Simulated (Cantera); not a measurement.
Mixture: 7.13 % C₂H₄, 19.5 % O₂, 73.4 % N₂, at 750 Torr, adiabatic and at constant volume. Ignition delay is the time to a rise of 400 K.

Cantera simulation using GRI-Mech 3.0 (53 species, 325 reactions); the numbers are that mechanism's predictions, not measurements. GRI-Mech 3.0 was tuned for natural gas; its chemistry of ethylene as a main component is partial and can be far from experiment.

Q: At T0 = 1175 K, what is the delay, and which 6 reactions control it most (d ln τ / d ln k, from doubling and halving each rate constant)?

A: The delay is 0.816 ms.
```csv
reaction,d ln τ / d ln k,faster rate
C2H3 + O2 <=> CH2CHO + O,-1.79,shortens it
C2H3 + O2 <=> CH2O + HCO,1.65,lengthens it
H + O2 <=> O + OH,-1.53,shortens it
C2H4 + O <=> CH2CHO + H,-1.33,shortens it
C2H4 + O <=> CH3 + HCO,1.31,lengthens it
C2H4 + H (+M) <=> C2H5 (+M),0.99,lengthens it
```
